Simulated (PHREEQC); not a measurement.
PHREEQC input (Pitzer model, pitzer.dat):

```
SOLUTION 1
  temp 25
  units mol/kgw
  pH 7 charge
  Br 2.4
  Li 3.8
  S(6) 0.19
  Na 0.38
  Cl 1.4
END
```

Output (species under 1e-12 mol/kgw left out):

```
Initial solution 1.

-----------------------------Solution composition------------------------------

	Elements           Molality       Moles

	Br                2.400e+00   2.400e+00
	Cl                1.400e+00   1.400e+00
	Li                3.800e+00   3.800e+00
	Na                3.800e-01   3.800e-01
	S(6)              1.900e-01   1.900e-01

----------------------------Description of solution----------------------------

                                       pH  =   6.632      Charge balance
                                       pe  =   4.000
    Specific Conductance (µS/cm,  25°C)  = 181265
                        Density (g/cm³)  =   1.17870
                               Volume (L)  =   1.09847
                        Activity of water  =   0.805
                 Ionic strength (mol/kgw)  =   4.370e+00
                       Mass of water (kg)  =   1.000e+00
                 Total alkalinity (eq/kg)  =  -3.250e-16
                       Temperature (°C)  =  25.00
                  Electrical balance (eq)  =   1.574e-13
 Percent error, 100*(Cat-|An|)/(Cat+|An|)  =   0.00
                               Iterations  =  14
                         Gamma iterations  =   6
                      Osmotic coefficient  =   1.47608
                         Density of water  =   0.99704
                                  Total H  = 1.110124e+02
                                  Total O  = 5.626622e+01

----------------------------Distribution of species----------------------------

                                                    MacInnes  MacInnes
                                MacInnes       Log       Log       Log    mole V
   Species          Molality    Activity  Molality  Activity     Gamma  cm³/mol

   OH-             3.244e-07   3.488e-08    -6.489    -7.457    -0.969      2.60
   H+              4.520e-08   2.335e-07    -7.345    -6.632     0.713      0.00
   H2O             5.551e+01   8.047e-01     1.744    -0.094     0.000     18.07
Br            2.400e+00
   Br-             2.400e+00   1.679e+00     0.380     0.225    -0.155     26.04
Cl            1.400e+00
   Cl-             1.400e+00   8.157e-01     0.146    -0.088    -0.235     19.83
Li            3.800e+00
   Li+             3.800e+00   1.621e+01     0.580     1.210     0.630      0.07
Na            3.800e-01
   Na+             3.800e-01   8.217e-01    -0.420    -0.085     0.335      0.87
S(6)          1.900e-01
   SO4-2           1.900e-01   1.654e-03    -0.721    -2.781    -2.060     24.59
   HSO4-           2.792e-07   3.681e-08    -6.554    -7.434    -0.880     41.84

------------------------------Saturation indices-------------------------------

  Phase               SI** log IAP   log K(298 K,   1 atm)

  H2O(g)           -1.60     -0.09    1.50  H2O
  Halite           -1.76     -0.17    1.58  NaCl
  Mirabilite       -2.66     -3.90   -1.24  Na2SO4:10H2O
  Thenardite       -2.65     -2.95   -0.30  Na2SO4

**For a gas, SI = log10(fugacity). Fugacity = pressure * phi / 1 atm.
  For ideal gases, phi = 1.
```

Precipitation was switched off in this run. Rows of some solids may be left out of the saturation table. The pe isn't typed and stays at its default of 4, so the indices of metals, sulfur and redox gases mean little.
